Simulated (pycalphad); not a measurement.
CALPHAD calculation (pycalphad, COST 507 light-alloy database (1999)), 1 atm. The database dates from 1999; later assessments differ in places, in temperatures and in the compounds included. Diffusion is slow at the low end, where real alloys seldom reach equilibrium.

Molar enthalpy of Hf-1.338B (wt.%) in equilibrium (SER reference):

| T (°C) | H (kJ/mol) | phases |
|---|---|---|
| 3627 | 143.60 | LIQUID |
| 3477 | 137.34 | LIQUID |
| 3327 | 131.09 | LIQUID |
| 3177 | 124.83 | LIQUID |
| 3027 | 118.58 | LIQUID |
| 2877 | 112.32 | LIQUID |
| 2727 | 106.07 | LIQUID |
| 2577 | 99.82 | LIQUID |
| 2427 | 93.56 | LIQUID |
| 2277 | 87.31 | LIQUID |
| 2127 | 81.06 | LIQUID |
| 2052 | 77.94 | LIQUID |
| 1977 | 74.17 | LIQUID + BM |
| 1827 | 31.14 | BCC_A2 + BM |
| 1752 | 24.92 | HCP_A3 + BM |
| 1677 | 22.02 | HCP_A3 + BM |
| 1527 | 16.37 | HCP_A3 + BM |
| 1377 | 10.92 | HCP_A3 + BM |
| 1227 | 5.66 | HCP_A3 + BM |
| 1077 | 0.61 | HCP_A3 + BM |
| 927 | -4.25 | HCP_A3 + BM |
| 777 | -8.91 | HCP_A3 + BM |
| 627 | -13.38 | HCP_A3 + BM |
| 477 | -17.66 | HCP_A3 + BM |
| 327 | -21.73 | HCP_A3 + BM |

Cooling from 2052 °C to 1827 °C, across the freezing range, releases 46.8 kJ/mol, or 317 J/g. The slope is 42 J/(mol K) in the liquid and 83 J/(mol K) just below the solidus, where it includes any heat of precipitation. Liquidus 1987 °C, solidus 1880 °C. Changes were sought between steps of 75 K, so a narrower field can be missed.

Database names, with the compositions (at.%) that they take in these runs: BM: Hf 50 B 50. BCC_A2 is bcc; HCP_A3 is hcp.
